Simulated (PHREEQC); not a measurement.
A solution holds 0.46 mol/kgw KBr, 0.0063 mol/kgw Ba(OH)2 and 7.1e-05 mol/kgw Pb(BF4)2, at 20 °C. Closed to the air; pH follows from the charge balance.

Equilibrium calculation in PHREEQC: ion-association model, wateq4f.dat.

Q: Give the saturation index SI = log(IAP/K) of BaF2 (BaF2), Litharge (PbO), Pb(OH)2 (Pb(OH)2), before anything precipitates. Which could form?

A: BaF2 -3.97; Litharge -2.05; Pb(OH)2 +2.54. Supersaturated: Pb(OH)2. (pH 12.05.)

Real BF4- forms and hydrolyses slowly; the run takes it at equilibrium.
